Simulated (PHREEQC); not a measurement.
Part of a PHREEQC output (ion-association model, phreeqc.dat) (species under 1e-09 mol/kgw left out):

```
Initial solution 1.

-----------------------------Solution composition------------------------------

	Elements           Molality       Moles

	Cd                2.200e-02   2.200e-02
	N(5)              4.400e-02   4.400e-02

----------------------------Description of solution----------------------------

                                       pH  =   6.006      Charge balance
                                       pe  =   4.000
    Specific Conductance (µS/cm,  25°C)  = 4306
                        Density (g/cm³)  =   1.00132
                               Volume (L)  =   1.00388
                        Activity of water  =   0.999
                 Ionic strength (mol/kgw)  =   6.411e-02
                       Mass of water (kg)  =   1.000e+00
                 Total alkalinity (eq/kg)  =   1.093e-17
                       Temperature (°C)  =  25.00
                  Electrical balance (eq)  =   3.401e-16
 Percent error, 100*(Cat-|An|)/(Cat+|An|)  =   0.00
                               Iterations  =   5
                                  Total H  = 1.110124e+02
                                  Total O  = 5.563822e+01

----------------------------Distribution of species----------------------------

                                               Log       Log       Log    mole V
   Species          Molality    Activity  Molality  Activity     Gamma  cm³/mol

   H+              1.170e-06   9.872e-07    -5.932    -6.006    -0.074      0.00
   OH-             1.289e-08   1.024e-08    -7.890    -7.990    -0.100     -3.83
   H2O             5.551e+01   9.989e-01     1.744    -0.000     0.000     18.07
Cd            2.200e-02
   Cd+2            2.106e-02   8.921e-03    -1.677    -2.050    -0.373    -18.19
   CdNO3+          9.427e-04   7.605e-04    -3.026    -3.119    -0.093     17.72
   CdOH+           9.307e-07   7.508e-07    -6.031    -6.124    -0.093     (0)
   Cd2OH+3         2.265e-07   3.281e-08    -6.645    -7.484    -0.839     (0)
N(5)          4.400e-02
   NO3-            4.306e-02   3.394e-02    -1.366    -1.469    -0.103     29.70
   CdNO3+          9.427e-04   7.605e-04    -3.026    -3.119    -0.093     17.72

------------------------------Saturation indices-------------------------------

  Phase               SI** log IAP   log K(298 K,   1 atm)

  Cd(OH)2          -3.69      9.96   13.65  Cd(OH)2
  H2(g)           -20.06    -23.16   -3.10  H2
  H2O(g)           -1.50     -0.00    1.50  H2O
  O2(g)           -43.17    -46.06   -2.89  O2

**For a gas, SI = log10(fugacity). Fugacity = pressure * phi / 1 atm.
  For ideal gases, phi = 1.
```

### Question
What share of the N does its main species hold, and what mean charge does dissolved N carry?

### Answer
NO3- holds 98 % of the N; over all its species the charge per N is -0.96.

Precipitation was switched off in this run. Complexes and solids missing from the database can't appear. Rows of some solids may be left out of the saturation table. The pe isn't typed and stays at its default of 4, so the indices of metals, sulfur and redox gases mean little.
